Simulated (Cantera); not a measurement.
A perfectly stirred reactor is fed with C₂H₄ : O₂ : N₂ = 0.0044 : 0.0082 : 1 (molar parts), equivalence ratio 1.6, at 1.01 bar; it is held at 1200 K, and followed from long to short residence time.

Cantera simulation using GRI-Mech 3.0 (53 species, 325 reactions); the numbers are that mechanism's predictions, not measurements. GRI-Mech 3.0 was tuned for natural gas; its chemistry of ethylene as a main component is partial and can be far from experiment.

Question: What does this change do: pressure from 1.01 bar to 9.70 bar?

Answer: 
| quantity | before | after |
|---|---|---|
| x(C₂H₄) at τ = 0.990 s | 0.000187 | 0.000253 |
| x(O₂) at τ = 0.990 s | 0.000503 | 0.000273 |
| x(CO) at τ = 0.990 s | 0.00526 | 0.00459 |
| x(CH₄) at τ = 0.990 s | 0.000198 | 0.000330 |
| x(HCN) at τ = 0.990 s | 2.84e-7 | 6.75e-9 |
| x(C₂H₄) at τ = 78.0 ms | 0.000510 | 0.000494 |
| x(O₂) at τ = 78.0 ms | 0.00169 | 0.000927 |
| x(CO) at τ = 78.0 ms | 0.00545 | 0.00503 |
| x(CH₄) at τ = 78.0 ms | 0.000293 | 0.000292 |
| x(HCN) at τ = 78.0 ms | 1.70e-7 | 7.51e-9 |
